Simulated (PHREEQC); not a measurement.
Make-up at 40 °C: 1.1 mmol/kgw TMAH, 0.16 mmol/kgw H4SiO4 and 22 mmol/kgw K2CO3. Closed to the air; pH follows from the charge balance.

Computed with PHREEQC (ion-association model, phreeqc.dat).

**Question.** Give the saturation index SI = log(IAP/K) of SiO2(a) (SiO2), Chalcedony (SiO2), Quartz (SiO2), before anything precipitates. Which could form?

**Answer.** SiO2(a) -2.62; Chalcedony -1.83; Quartz -1.44. All of them are undersaturated. (pH 10.92.)

(CH3)4N+ isn't in the database: it is added as a free cation with an ion size of 4 Å. At this temperature some constants are extrapolated from 25 °C, and those without enthalpy data are left unchanged.
